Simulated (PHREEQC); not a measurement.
Make-up at 75 °C: 0.99 mmol/kgw ZnSO4, 9.9 mmol/kgw HCl and 1.3 mmol/kgw NaI. Closed to the air; pH follows from the charge balance.

Computed with PHREEQC (ion-association model, wateq4f.dat).

This is a speciation only: nothing precipitates in the calculation.

Q: Order these Zn species by the share of Zn that they hold, largest first: ZnSO4, ZnCl+, Zn+2.

A: Zn+2 (87 %), ZnCl+ (9.3 %), ZnSO4 (3.4 %)

Q: Order these S species by the share of S that they hold, largest first: HSO4-, SO4-2, NaSO4-, ZnSO4.

A: HSO4- (64 %), SO4-2 (33 %), ZnSO4 (3.4 %), NaSO4- (0.17 %)

The pH is 2.08 and the ionic strength 0.0136 mol/kgw. At this temperature some constants are extrapolated from 25 °C, and those without enthalpy data are left unchanged.
